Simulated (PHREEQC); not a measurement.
Part of a PHREEQC output (ion-association model, phreeqc.dat) (species under 1e-09 mol/kgw left out):

```
Initial solution 1.

-----------------------------Solution composition------------------------------

	Elements           Molality       Moles

	F                 3.463e-01   3.463e-01
	N(-3)             1.700e-01   1.700e-01
	P                 4.800e-04   4.800e-04

----------------------------Description of solution----------------------------

                                       pH  =   2.999      Charge balance
                                       pe  =   4.000
    Specific Conductance (µS/cm,  25°C)  = 15583
                        Density (g/cm³)  =   1.00116
                               Volume (L)  =   1.00870
                        Activity of water  =   0.992
                 Ionic strength (mol/kgw)  =   1.712e-01
                       Mass of water (kg)  =   1.000e+00
                 Total alkalinity (eq/kg)  =  -1.768e-01
                       Temperature (°C)  =  25.00
                  Electrical balance (eq)  =  -6.925e-17
 Percent error, 100*(Cat-|An|)/(Cat+|An|)  =  -0.00
                               Iterations  =   8
                                  Total H  = 1.118702e+02
                                  Total O  = 5.550814e+01

----------------------------Distribution of species----------------------------

                                               Log       Log       Log    mole V
   Species          Molality    Activity  Molality  Activity     Gamma  cm³/mol

   H+              1.248e-03   1.003e-03    -2.904    -2.999    -0.095      0.00
   H2O             5.551e+01   9.921e-01     1.744    -0.003     0.000     18.07
F             3.463e-01
   HF              1.214e-01   1.263e-01    -0.916    -0.899     0.017     12.50
   F-              1.168e-01   8.400e-02    -0.933    -1.076    -0.143     -0.96
   HF2-            5.405e-02   4.071e-02    -1.267    -1.390    -0.123     22.42
N(-3)         1.700e-01
   NH4+            1.700e-01   1.183e-01    -0.770    -0.927    -0.158     18.23
   NH3             6.463e-08   6.723e-08    -7.190    -7.172     0.017     24.42
P             4.800e-04
   H2PO4-          4.335e-04   3.275e-04    -3.363    -3.485    -0.122     33.76
   H3PO4           4.648e-05   4.835e-05    -4.333    -4.316     0.017     47.41
   HPO4-2          6.452e-08   2.028e-08    -7.190    -7.693    -0.503      8.15

------------------------------Saturation indices-------------------------------

  Phase               SI** log IAP   log K(298 K,   1 atm)

  H2(g)           -14.05    -17.15   -3.10  H2
  H2O(g)           -1.51     -0.00    1.50  H2O
  NH3(g)           -8.97     -7.17    1.80  NH3
  O2(g)           -55.20    -58.09   -2.89  O2

**For a gas, SI = log10(fugacity). Fugacity = pressure * phi / 1 atm.
  For ideal gases, phi = 1.
```

### Question
What share of the F does its main species hold, and what mean charge does dissolved F carry?

### Answer
HF holds 35 % of the F; over all its species the charge per F is -0.49.

This is a speciation only: nothing precipitates in the calculation. Rows of some solids may be left out of the saturation table. The pe isn't typed and stays at its default of 4, so the indices of metals, sulfur and redox gases mean little. The printed conductance leaves out ions that have no diffusion coefficient in the database.
